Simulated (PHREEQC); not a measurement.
PHREEQC input (ion-association model, phreeqc.dat):

```
SOLUTION 1
  temp 30
  units mmol/kgw
  pH 7 charge
  Cl 87.2
  Cu(2) 40
  N(5) 35
  Fe(3) 2.4
END
```

Output (species under 1e-08 mol/kgw left out):

```
Initial solution 1.

-----------------------------Solution composition------------------------------

	Elements           Molality       Moles

	Cl                8.720e-02   8.720e-02
	Cu(2)             4.000e-02   4.000e-02
	Fe(3)             2.400e-03   2.400e-03
	N(5)              3.500e-02   3.500e-02

----------------------------Description of solution----------------------------

                                       pH  =   1.548      Charge balance
                                       pe  =   4.000
    Specific Conductance (µS/cm,  30°C)  = 21775
                        Density (g/cm³)  =   1.00194
                               Volume (L)  =   1.00602
                        Activity of water  =   0.997
                 Ionic strength (mol/kgw)  =   1.581e-01
                       Mass of water (kg)  =   1.000e+00
                 Total alkalinity (eq/kg)  =  -3.980e-02
                       Temperature (°C)  =  30.00
                  Electrical balance (eq)  =   1.964e-12
 Percent error, 100*(Cat-|An|)/(Cat+|An|)  =   0.00
                               Iterations  =  13
                                  Total H  = 1.110478e+02
                                  Total O  = 5.561138e+01

----------------------------Distribution of species----------------------------

                                               Log       Log       Log    mole V
   Species          Molality    Activity  Molality  Activity     Gamma  cm³/mol

   H+              3.516e-02   2.832e-02    -1.454    -1.548    -0.094      0.00
   H2O             5.551e+01   9.967e-01     1.744    -0.001     0.000     18.09
Cl            8.720e-02
   Cl-             8.223e-02   6.013e-02    -1.085    -1.221    -0.136     18.54
   CuCl+           3.550e-03   2.606e-03    -2.450    -2.584    -0.134     -0.12
   FeCl+2          1.040e-03   3.331e-04    -2.983    -3.477    -0.495     (0)
   FeCl2+          1.018e-04   7.655e-05    -3.992    -4.116    -0.124     (0)
   CuCl2           8.558e-05   8.875e-05    -4.068    -4.052     0.016     36.41
   FeCl3           4.438e-07   4.602e-07    -6.353    -6.337     0.016     (0)
   CuCl3-          2.814e-08   2.066e-08    -7.551    -7.685    -0.134     (0)
Cu(2)         4.000e-02
   Cu+2            3.636e-02   1.266e-02    -1.439    -1.898    -0.458    -25.85
   CuCl+           3.550e-03   2.606e-03    -2.450    -2.584    -0.134     -0.12
   CuCl2           8.558e-05   8.875e-05    -4.068    -4.052     0.016     36.41
   CuCl3-          2.814e-08   2.066e-08    -7.551    -7.685    -0.134     (0)
Fe(3)         2.400e-03
   Fe+3            1.099e-03   1.570e-04    -2.959    -3.804    -0.845     (0)
   FeCl+2          1.040e-03   3.331e-04    -2.983    -3.477    -0.495     (0)
   FeOH+2          1.488e-04   4.764e-05    -3.827    -4.322    -0.495     (0)
   FeCl2+          1.018e-04   7.655e-05    -3.992    -4.116    -0.124     (0)
   Fe2(OH)2+4      4.459e-06   4.985e-08    -5.351    -7.302    -1.952     (0)
   Fe(OH)2+        8.815e-07   6.689e-07    -6.055    -6.175    -0.120     (0)
   FeCl3           4.438e-07   4.602e-07    -6.353    -6.337     0.016     (0)
N(5)          3.500e-02
   NO3-            3.500e-02   2.496e-02    -1.456    -1.603    -0.147     30.29

------------------------------Saturation indices-------------------------------

  Phase               SI** log IAP   log K(303 K,   1 atm)

  Fe(OH)3(a)       -4.06      0.84    4.89  Fe(OH)3
  Goethite          2.01      0.84   -1.18  FeOOH
  H2(g)           -11.16    -14.27   -3.11  H2
  H2O(g)           -1.38     -0.00    1.38  H2O
  Hematite          6.06      1.67   -4.38  Fe2O3
  O2(g)           -59.34    -62.26   -2.93  O2

**For a gas, SI = log10(fugacity). Fugacity = pressure * phi / 1 atm.
  For ideal gases, phi = 1.
```

This is a speciation only: nothing precipitates in the calculation. Examples of supersaturated solids here: Hematite (slow to form), Goethite (slow to form). Others may be too. Complexes and solids missing from the database can't appear. Rows of some solids may be left out of the saturation table. The pe isn't typed and stays at its default of 4, so the indices of metals, sulfur and redox gases mean little. The printed conductance leaves out ions that have no diffusion coefficient in the database.
